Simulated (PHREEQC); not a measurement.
# Reverse-osmosis reject (model solution)

A made-up water analysis in mg/kgw, 25 °C, pH 6.36:

| constituent | mg/kgw |
|---|---|
| Na | 1190 |
| K | 0.088 |
| Ca | 461 |
| Mg | 415 |
| Cl | 3360 |
| S(6) as SO4 | 599 |
| Alkalinity as HCO3 | 1.39 |
| B | 0.409 |
| Li | 0.642 |
| Sr | 7.5 |

Valence states are taken as typed.

Computed with PHREEQC (Pitzer model, pitzer.dat).

Each row changes one thing in this solution. Precipitation was switched off in this run.

```csv
case,HCO3- (mol/kgw),CO2 (mol/kgw),B(OH)4- (mol/kgw),HSO4- (mol/kgw),MgOH+ (mol/kgw),CaB(OH)4+ (mol/kgw),SI of Gypsum (CaSO4:2H2O),SI of Celestite (SrSO4)
as made,2.32e-5,1.72e-5,7.55e-8,7.21e-8,2.42e-8,1.13e-8,-0.71,-0.77
pH from 6.36 to 6.86 at the same alkalinity,2.24e-5,5.24e-6,2.37e-7,2.28e-8,7.66e-8,3.55e-8,-0.71,-0.77
pH from 6.36 to 7.36 at the same alkalinity,2.10e-5,1.55e-6,7.38e-7,7.21e-9,2.42e-7,1.10e-7,-0.71,-0.77
Mg from 415 to 1240 mg/kgw,2.31e-5,[?],8.50e-8,5.67e-8,6.64e-8,1.03e-8,-0.87,-0.93
Alkalinity from 1.39 to 2.78 mg/kgw,4.60e-5,[?],7.55e-8,7.21e-8,2.42e-8,1.13e-8,-0.71,-0.77
```

Task: What belongs in the gaps?

Result: 
- Mg from 415 to 1240 mg/kgw, CO2 (mol/kgw): 1.52e-5
- Alkalinity from 1.39 to 2.78 mg/kgw, CO2 (mol/kgw): 3.40e-5
